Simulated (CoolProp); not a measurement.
A single-stage vapour-compression cycle with the fluid: evaporating at 242.15 K (dew point), condensing at 287.15 K (bubble point), superheat 8 K, subcooling 2 K, compressor efficiency 0.9, no pressure losses. The same conditions are run with several fluids, on thermodynamics alone (safety and materials aside).

Values from CoolProp's reference Helmholtz-energy equation of state of each fluid (R1234yf: Lemmon 2022; R21: Platzer 1990; R227EA: Lemmon 2016; nitrous oxide: Lemmon 2006; CHF3 (R23): Penoncello 2003; isobutane: Bücker 2006). The equations of Platzer and Polt are older, rougher fits.

Rank R1234yf, R21, R227EA, nitrous oxide, CHF3 (R23), isobutane by cooling COP, highest first.

R21 (4.21), isobutane (4.12), R1234yf (3.95), R227EA (3.86), nitrous oxide (3.37), CHF3 (R23) (3.18)

```tsv
fluid	pressure ratio	discharge temperature (K)	refrigerating effect (kJ/kg)	volumetric capacity (kJ/m³)
R1234yf	5.23	297.8	133	720
R21	7.70	341.5	221	176
R227EA	6.23	289.2	96.6	417
nitrous oxide	3.45	341.7	215	6710
CHF3 (R23)	3.69	326.4	125	4870
isobutane	5.64	300.7	297	377
```
